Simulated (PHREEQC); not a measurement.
PHREEQC input (Pitzer model, pitzer.dat):

```
SOLUTION 1
  temp 25
  units mol/kgw
  pH 7 charge
  C(4) 0.3
  Na 0.6
  Si 9.3e-05
END
```

Output:

```
Initial solution 1.

-----------------------------Solution composition------------------------------

	Elements           Molality       Moles

	C(4)              3.000e-01   3.000e-01
	Na                6.000e-01   6.000e-01
	Si                9.300e-05   9.300e-05

----------------------------Description of solution----------------------------

                                       pH  =  11.491      Charge balance
                                       pe  =   4.000
    Specific Conductance (µS/cm,  25°C)  = 37757
                        Density (g/cm³)  =   1.02888
                               Volume (L)  =   1.00293
                        Activity of water  =   0.988
                 Ionic strength (mol/kgw)  =   8.952e-01
                       Mass of water (kg)  =   1.000e+00
                 Total alkalinity (eq/kg)  =   6.000e-01
                       Total CO2 (mol/kg)  =   3.000e-01
                       Temperature (°C)  =  25.00
                  Electrical balance (eq)  =  -1.938e-09
 Percent error, 100*(Cat-|An|)/(Cat+|An|)  =  -0.00
                               Iterations  =  17
                         Gamma iterations  =   4
                      Osmotic coefficient  =   0.75544
                         Density of water  =   0.99704
                                  Total H  = 1.110222e+02
                                  Total O  = 5.641131e+01

----------------------------Distribution of species----------------------------

                                                    MacInnes  MacInnes
                                MacInnes       Log       Log       Log    mole V
   Species          Molality    Activity  Molality  Activity     Gamma  cm³/mol

   OH-             4.717e-03   3.096e-03    -2.326    -2.509    -0.183     -2.27
   H+              7.156e-12   3.229e-12   -11.145   -11.491    -0.346      0.00
   H2O             5.551e+01   9.878e-01     1.744    -0.005     0.000     18.07
C(4)          3.000e-01
   CO3-2           2.952e-01   3.866e-02    -0.530    -1.413    -0.883      0.20
   HCO3-           4.821e-03   2.727e-03    -2.317    -2.564    -0.247     27.09
   CO2             1.767e-08   1.957e-08    -7.753    -7.708     0.044     34.43
Na            6.000e-01
   Na+             6.000e-01   3.449e-01    -0.222    -0.462    -0.240     -0.37
Si            9.300e-05
   H3SiO4-         8.049e-05   4.086e-05    -4.094    -4.389    -0.294     28.84
   H2SiO4-2        1.167e-05   8.606e-07    -4.933    -6.065    -1.132     (0)
   H4SiO4          8.361e-07   8.949e-07    -6.078    -6.048     0.029     52.08

------------------------------Saturation indices-------------------------------

  Phase               SI** log IAP   log K(298 K,   1 atm)

  Chalcedony       -2.49     -6.04   -3.55  SiO2
  CO2(g)           -6.24     -7.71   -1.47  CO2
  H2O(g)           -1.51     -0.01    1.50  H2O
  Nahcolite        -2.62    -13.37  -10.74  NaHCO3
  Natron           -1.57     -2.39   -0.82  Na2CO3:10H2O
  Quartz           -2.06     -6.04   -3.98  SiO2
  SiO2(a)          -3.38     -6.04   -2.66  SiO2
  Trona            -4.33    -15.71  -11.38  Na3H(CO3)2:2H2O

**For a gas, SI = log10(fugacity). Fugacity = pressure * phi / 1 atm.
  For ideal gases, phi = 1.
```

This is a speciation only: nothing precipitates in the calculation. Species that the database lacks are ignored. Rows of some solids may be left out of the saturation table. The pe isn't typed and stays at its default of 4, so the indices of metals, sulfur and redox gases mean little.
